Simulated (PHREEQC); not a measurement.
PHREEQC input (ion-association model, wateq4f.dat):

```
SOLUTION 1
  temp 25
  units mol/kgw
  pH 7 charge
  As(5) 0.088
  Na 0.176
  S(6) 0.023
  Cl 0.0006
  Fe(3) 0.0002
END
```

Output:

```
Initial solution 1.

-----------------------------Solution composition------------------------------

	Elements           Molality       Moles

	As(5)             8.800e-02   8.800e-02
	Cl                6.000e-04   6.000e-04
	Fe(3)             2.000e-04   2.000e-04
	Na                1.760e-01   1.760e-01
	S(6)              2.300e-02   2.300e-02

----------------------------Description of solution----------------------------

                                       pH  =   6.720      Charge balance
                                       pe  =   4.000
                        Activity of water  =   0.995
                 Ionic strength (mol/kgw)  =   2.318e-01
                       Mass of water (kg)  =   1.000e+00
                 Total alkalinity (eq/kg)  =   4.160e-02
                       Temperature (°C)  =  25.00
                  Electrical balance (eq)  =   1.457e-16
 Percent error, 100*(Cat-|An|)/(Cat+|An|)  =   0.00
                               Iterations  =   6
                                  Total H  = 1.111474e+02
                                  Total O  = 5.595068e+01

----------------------------Distribution of species----------------------------

                                               Log       Log       Log    mole V
   Species          Molality    Activity  Molality  Activity     Gamma  cm³/mol

   H+              2.404e-07   1.904e-07    -6.619    -6.720    -0.101      0.00
   OH-             7.531e-08   5.233e-08    -7.123    -7.281    -0.158     (0)
   H2O             5.551e+01   9.952e-01     1.744    -0.002     0.000     18.07
As(5)         8.800e-02
   H2AsO4-         4.646e-02   3.442e-02    -1.333    -1.463    -0.130     (0)
   HAsO4-2         4.153e-02   1.251e-02    -1.382    -1.903    -0.521     (0)
   AsO4-3          2.189e-06   1.471e-07    -5.660    -6.832    -1.173     (0)
   H3AsO4          1.239e-06   1.307e-06    -5.907    -5.884     0.023     (0)
Cl            6.000e-04
   Cl-             6.000e-04   4.203e-04    -3.222    -3.376    -0.155     (0)
   FeCl+2          7.676e-14   2.171e-14   -13.115   -13.663    -0.549     (0)
   FeCl2+          5.501e-17   4.075e-17   -16.260   -16.390    -0.130     (0)
   FeCl3           1.624e-21   1.713e-21   -20.789   -20.766     0.023     (0)
Fe(3)         2.000e-04
   Fe(OH)2+        1.356e-04   9.993e-05    -3.868    -4.000    -0.132     (0)
   Fe(OH)3         6.380e-05   6.730e-05    -4.195    -4.172     0.023     (0)
   Fe(OH)4-        4.353e-07   3.209e-07    -6.361    -6.494    -0.132     (0)
   FeOH+2          2.041e-07   5.773e-08    -6.690    -7.239    -0.549     (0)
   FeSO4+          1.323e-10   9.646e-11    -9.879   -10.016    -0.137     (0)
   Fe(SO4)2-       1.465e-11   1.086e-11   -10.834   -10.964    -0.130     (0)
   Fe+3            1.396e-11   1.710e-12   -10.855   -11.767    -0.912     (0)
   Fe2(OH)2+4      1.090e-11   8.969e-14   -10.963   -13.047    -2.085     (0)
   Fe3(OH)4+5      3.386e-12   1.873e-15   -11.470   -14.728    -3.257     (0)
   FeCl+2          7.676e-14   2.171e-14   -13.115   -13.663    -0.549     (0)
   FeHSO4+2        1.633e-16   4.917e-17   -15.787   -16.308    -0.521     (0)
   FeCl2+          5.501e-17   4.075e-17   -16.260   -16.390    -0.130     (0)
   FeCl3           1.624e-21   1.713e-21   -20.789   -20.766     0.023     (0)
H(0)          4.864e-25
   H2              2.432e-25   2.566e-25   -24.614   -24.591     0.023     (0)
Na            1.760e-01
   Na+             1.716e-01   1.263e-01    -0.766    -0.899    -0.133     (0)
   NaSO4-          4.418e-03   3.257e-03    -2.355    -2.487    -0.132     (0)
O(0)          0.000e+00
   O2              0.000e+00   0.000e+00   -43.226   -43.203     0.023     (0)
S(6)          2.300e-02
   SO4-2           1.858e-02   5.144e-03    -1.731    -2.289    -0.558     (0)
   NaSO4-          4.418e-03   3.257e-03    -2.355    -2.487    -0.132     (0)
   HSO4-           1.325e-07   9.521e-08    -6.878    -7.021    -0.143     (0)
   FeSO4+          1.323e-10   9.646e-11    -9.879   -10.016    -0.137     (0)
   Fe(SO4)2-       1.465e-11   1.086e-11   -10.834   -10.964    -0.130     (0)
   FeHSO4+2        1.633e-16   4.917e-17   -15.787   -16.308    -0.521     (0)

------------------------------Saturation indices-------------------------------

  Phase               SI** log IAP   log K(298 K,   1 atm)

  As2O5(cr)       -19.99    -11.76    8.23  As2O5
  Fe(OH)2.7Cl.3     8.40      5.36   -3.04  Fe(OH)2.7Cl0.3
  Fe(OH)3(a)        3.50      8.39    4.89  Fe(OH)3
  Goethite          9.39      8.39   -1.00  FeOOH
  H2(g)           -21.44    -24.59   -3.15  H2
  H2O(g)           -1.51     -0.00    1.51  H2O
  Halite           -5.86     -4.27    1.58  NaCl
  Hematite         20.79     16.78   -4.01  Fe2O3
  Jarosite-Na       4.81     -0.47   -5.28  NaFe3(SO4)2(OH)6
  JarositeH        -0.90     -6.29   -5.39  (H3O)Fe3(SO4)2(OH)6
  Maghemite        10.40     16.78    6.39  Fe2O3
  Mirabilite       -2.99     -4.11   -1.11  Na2SO4:10H2O
  O2(g)           -40.31    -43.20   -2.89  O2
  Scorodite         1.65    -18.60  -20.25  FeAsO4:2H2O
  Thenardite       -3.91     -4.09   -0.18  Na2SO4

**For a gas, SI = log10(fugacity). Fugacity = pressure * phi / 1 atm.
  For ideal gases, phi = 1.
```

This is a speciation only: nothing precipitates in the calculation. Saturation is exceeded, for instance for Fe(OH)3(a), Jarosite-Na; the values hold only as long as no solid forms. Species that the database lacks are ignored. The database's scorodite may be far more soluble than the real mineral, and it has no iron arsenate complexes; the constant wasn't checked at its source. Rows of some solids may be left out of the saturation table. The pe isn't typed and stays at its default of 4, so the indices of metals, sulfur and redox gases mean little.
